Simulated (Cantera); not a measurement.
Input: 1 mol SiC, a varied amount of CO2, 550 mol N2, held at 6.40 mbar.

Equilibrium computed with Cantera from the NASA thermochemical tables; the gas is ideal and each condensed phase is pure. Candidate condensed phases: C, Si, SiC, SiO2, Si2N2O, Si3N4; 34 gas species. N2 is the only nitrogen source here; it is nearly inert below about 1500 K, so the nitride shown seldom forms there in practice. Mutual solubility and eutectic melting of coexisting phases are not modelled. The numbers say what is thermodynamically allowed, not how fast it happens.

Stable condensed phases, one row left out:

```
T in °C \ n(CO2) in mol
         0.071 0.086  0.11  0.13  0.16   0.2  0.24  0.29  0.36  0.44  0.54
   1775      A     A     A     A     A     A     A     A     A     B     B
   1675      A     A     B     B     B     B     B     B     B     B     B
   1575      B     B     B     B     B     B     B     B     B     B     B
   1475      B     B     B     B     B     B     B     B     B     B     B
   1375      B     B     B     B     B     B     B     B     B     B     B
   1175      C     C     D     D     D     D     D     D     D     D     D
   1075      E     E     E     E     E     E     E     E     F     F     F
    975      G     G     G     G     G     G     G     F     F     F     F
    875      G     G     G     G     G     G     G     F     F     F     F
```

A: C + SiC; B: SiC; C: SiC + Si3N4; D: SiC + Si2N2O; E: C + SiC + Si2N2O; F: C + Si2N2O; G: C + Si2N2O + Si3N4.

### Question
Give the row for 1275 °C.

### Answer
0.071: SiC + Si3N4; 0.086: SiC + Si3N4; 0.11: SiC + Si3N4; 0.13: SiC + Si3N4; 0.16: SiC + Si3N4; 0.2: SiC + Si3N4; 0.24: SiC + Si2N2O + Si3N4; 0.29: SiC + Si2N2O; 0.36: SiC + Si2N2O; 0.44: SiC + Si2N2O; 0.54: SiC + Si2N2O.
